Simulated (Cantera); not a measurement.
A closed system holds: 1 mol TiCl4, 0.76 mol NH3, 96 mol H2, equilibrated at 2125 K and 0.100 bar.

Cantera equilibrium calculation (NASA polynomials, part measured and part estimated; ideal gas, pure solids and liquids). Candidate condensed phases: NH4Cl, Ti, TiCl2, TiCl3, TiCl4, TiN; 17 gas species. The tables' values for TiCl2 are old estimates; treat these amounts as uncertain. TiN: taken at fixed stoichiometry. The numbers say what is thermodynamically allowed, not how fast it happens.

Base state: H2 0.951, HCl 0.0336, H 0.0112, TiCl2 0.00239, TiCl 0.000403, N2 0.000388, TiCl3 0.000360, Cl 0.000290 (mole fractions); condensed: TiN(s).

Q: What changes in the equilibrium state with this change: temperature from 2125 K to 1450 K?

A: 
| species | before | after |
|---|---|---|
| H2 | 0.951 | 0.964 |
| HCl | 0.0336 | 0.0331 |
| TiCl3 | 0.000360 | 0.00224 |
| H | 0.0112 | 2.94e-5 |
| TiCl2 | 0.00239 | 7.51e-5 |
| TiCl | 0.000403 | 5.34e-9 |
| Ti | 3.30e-5 | <1e-9 |
| N2 | 0.000388 | 1.79e-7 |
| Cl | 0.000290 | 8.21e-7 |
| TiCl4 | 6.56e-7 | 0.000105 |
| TiN(s), mol | 0.683 | 0.760 |

Q: What changes in the equilibrium state with this change: temperature from 2125 K to 1323.15 K?

A: 
```json
[
 {"species": "H2", "before": "0.951", "after": "0.965"},
 {"species": "HCl", "before": "0.0336", "after": "0.0329"},
 {"species": "TiCl3", "before": "0.000360", "after": "0.00214"},
 {"species": "H", "before": "0.0112", "after": "4.94e-6"},
 {"species": "TiCl2", "before": "0.00239", "after": "1.44e-5"},
 {"species": "TiCl", "before": "0.000403", "after": "<1e-9"},
 {"species": "Ti", "before": "3.30e-5", "after": "<1e-9"},
 {"species": "N2", "before": "0.000388", "after": "5.55e-8"},
 {"species": "Cl", "before": "0.000290", "after": "1.41e-7"},
 {"species": "TiCl4", "before": "6.56e-7", "after": "0.000271"},
 {"species": "TiN(s), mol", "before": "0.683", "after": "0.760"}
]
```
